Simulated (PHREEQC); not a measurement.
Part of a PHREEQC output (ion-association model, wateq4f.dat) (species under 1e-09 mol/kgw left out):

```
Initial solution 1.

-----------------------------Solution composition------------------------------

	Elements           Molality       Moles

	Br                1.160e-04   1.160e-04
	K                 8.900e-02   8.900e-02
	Na                3.000e-01   3.000e-01
	S(-2)             1.500e-01   1.500e-01
	Sr                5.800e-05   5.800e-05

----------------------------Description of solution----------------------------

                                       pH  =  12.316      Charge balance
                                       pe  =   4.000
                        Activity of water  =   0.989
                 Ionic strength (mol/kgw)  =   4.991e-01
                       Mass of water (kg)  =   1.000e+00
                 Total alkalinity (eq/kg)  =   3.890e-01
                       Temperature (°C)  =  45.00
                  Electrical balance (eq)  =  -4.549e-14
 Percent error, 100*(Cat-|An|)/(Cat+|An|)  =  -0.00
                               Iterations  =   9
                                  Total H  = 1.111815e+02
                                  Total O  = 5.563526e+01

----------------------------Distribution of species----------------------------

                                               Log       Log       Log    mole V
   Species          Molality    Activity  Molality  Activity     Gamma  cm³/mol

   OH-             1.290e-01   8.041e-02    -0.889    -1.095    -0.205     (0)
   H2O             5.551e+01   9.886e-01     1.744    -0.005     0.000     18.19
Br            1.160e-04
   Br-             1.160e-04   8.406e-05    -3.936    -4.075    -0.140     (0)
K             8.900e-02
   K+              8.900e-02   5.643e-02    -1.051    -1.249    -0.198     (0)
Na            3.000e-01
   Na+             3.000e-01   2.097e-01    -0.523    -0.678    -0.156     (0)
S(-2)         1.500e-01
   S-2             1.100e-01   2.253e-02    -0.959    -1.647    -0.689     (0)
   HS-             4.004e-02   2.495e-02    -1.398    -1.603    -0.205     (0)
   H2S             5.737e-08   6.435e-08    -7.241    -7.191     0.050     (0)
Sr            5.800e-05
   Sr+2            5.586e-05   1.373e-05    -4.253    -4.862    -0.609     (0)
   SrOH+           2.143e-06   1.441e-06    -5.669    -5.841    -0.172     (0)

------------------------------Saturation indices-------------------------------

  Phase               SI** log IAP   log K(318 K,   1 atm)

  H2(g)           -32.63    -35.86   -3.23  H2
  H2O(g)           -1.03     -0.00    1.03  H2O
  H2S(g)           -5.98     -7.19   -1.21  H2S
  O2(g)           -11.61    -14.61   -3.01  O2
  Sulfur           21.01      6.35  -14.66  S

**For a gas, SI = log10(fugacity). Fugacity = pressure * phi / 1 atm.
  For ideal gases, phi = 1.
```

**Question.** What share of the Sr does its main species hold, and what mean charge does dissolved Sr carry?

**Answer.** Sr+2 holds 96 % of the Sr; over all its species the charge per Sr is 1.96.

Precipitation was switched off in this run. Complexes and solids missing from the database can't appear. With this much S-2 the pH rests on the database's HS-/S-2 constant; if that pK is higher, the solution is more alkaline. Away from 25 °C the constants follow the database's enthalpies or fits; those with neither stay at their 25 °C values. The database's pK near 12.9 for HS-/S-2 is now thought far too low, so its S-2 is overstated. The polysulfide entries of wateq4f.dat were taken out for this run. Rows of some solids may be left out of the saturation table. The pe isn't typed and stays at its default of 4, so the indices of metals, sulfur and redox gases mean little. Solids whose constants lack an enthalpy keep their 25 °C log K in the table.
